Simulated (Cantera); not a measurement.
What does this Cantera script print?

```python
import numpy as np
import cantera as ct

gas_names = """
    H OH VO2 H2O2 H2O
""".split()
cond_names = """
    V2O3(s) V2O3(L) VO(s) VO(L) V(cr) V(L) V2O5(s) V2O5(L)
""".split()


# ... load() reads the species with a 1 bar reference pressure and builds the phases ...
species = {s.name: s for s in load("nasa_gas.yaml", gas_names) + load("nasa_condensed.yaml", cond_names)}
# Each term lists the table entries of one substance; the one whose range holds T is used.
reactions = {
    'V2O3 + H(g) = OH(g) + 2 VO':
        [(-1, ['V2O3(s)', 'V2O3(L)']), (-1, ['H']), (1, ['OH']), (2, ['VO(s)', 'VO(L)'])],
    'V + 2 V2O5 = 5 VO2(g)':
        [(-1, ['V(cr)', 'V(L)']), (-2, ['V2O5(s)', 'V2O5(L)']), (5, ['VO2'])],
    '2 VO + 3 H2O2(g) = V2O5 + 3 H2O(g)':
        [(-2, ['VO(s)', 'VO(L)']), (-3, ['H2O2']), (1, ['V2O5(s)', 'V2O5(L)']), (3, ['H2O'])],
}


def pick(names, T):
    return next(species[n] for n in names if species[n].thermo.min_temp <= T <= species[n].thermo.max_temp)


results = []
for label, terms in reactions.items():
    print(label)
    print("     T/K   dH/kJ  dS/(J/K)   dG/kJ   log10 K")
    for T in [300, 750, 800, 850, 900, 950, 1000, 1050, 1100, 1150, 1200, 1250]:
        used = [(nu, pick(names, T)) for nu, names in terms]
        dH = sum(nu * s.thermo.h(T) for nu, s in used) / 1e6
        dS = sum(nu * s.thermo.s(T) for nu, s in used) / 1e3
        dG = dH - T * dS / 1e3
        logK = -dG * 1e6 / (ct.gas_constant * T * np.log(10))
        results.append((label, T, dH, dS, dG, logK, [s.name for _, s in used]))
        print(f"{T:8g} {dH:8.1f} {dS:8.1f} {dG:8.1f} {logK:8.2f}")
```

Result:

```
V2O3 + H(g) = OH(g) + 2 VO
     T/K   dH/kJ  dS/(J/K)   dG/kJ   log10 K
     300    176.6     49.0    161.9   -28.19
     750    171.9     39.8    142.0    -9.89
     800    171.4     39.2    140.1    -9.15
     850    171.0     38.7    138.1    -8.49
     900    170.6     38.2    136.2    -7.90
     950    170.2     37.8    134.3    -7.38
    1000    169.8     37.4    132.4    -6.92
    1050    169.5     37.1    130.6    -6.49
    1100    169.2     36.8    128.7    -6.11
    1150    168.9     36.5    126.9    -5.76
    1200    168.6     36.3    125.1    -5.44
    1250    168.3     36.1    123.3    -5.15
V + 2 V2O5 = 5 VO2(g)
     T/K   dH/kJ  dS/(J/K)   dG/kJ   log10 K
     300   1937.9   1035.9   1627.2  -283.31
     750   1894.4    949.9   1182.0   -82.32
     800   1889.0    942.8   1134.7   -74.09
     850   1883.4    936.1   1087.7   -66.84
     900   1877.7    929.6   1041.1   -60.42
     950   1742.7    786.3    995.7   -54.75
    1000   1736.1    779.5    956.6   -49.97
    1050   1729.4    773.0    917.8   -45.66
    1100   1722.8    766.8    879.3   -41.75
    1150   1716.2    760.9    841.1   -38.20
    1200   1709.6    755.3    803.2   -34.96
    1250   1703.0    750.0    765.6   -31.99
2 VO + 3 H2O2(g) = V2O5 + 3 H2O(g)
     T/K   dH/kJ  dS/(J/K)   dG/kJ   log10 K
     300  -1003.6    -84.6   -978.2   170.32
     750   -998.4    -73.2   -943.4    65.70
     800   -998.1    -73.0   -939.8    61.36
     850   -998.0    -72.8   -936.1    57.53
     900   -997.9    -72.7   -932.5    54.12
     950   -933.3     -4.1   -929.3    51.10
    1000   -932.9     -3.7   -929.1    48.53
    1050   -932.6     -3.5   -929.0    46.21
    1100   -932.4     -3.3   -928.8    44.10
    1150   -932.4     -3.3   -928.6    42.18
    1200   -932.4     -3.3   -928.5    40.41
    1250   -932.5     -3.4   -928.3    38.79
```

Standard-state values (1 bar) from the NASA 1993 polynomials, evaluated with Cantera. VO: taken at fixed stoichiometry. Condensed species are held in their standard states even where they would react or evaporate.
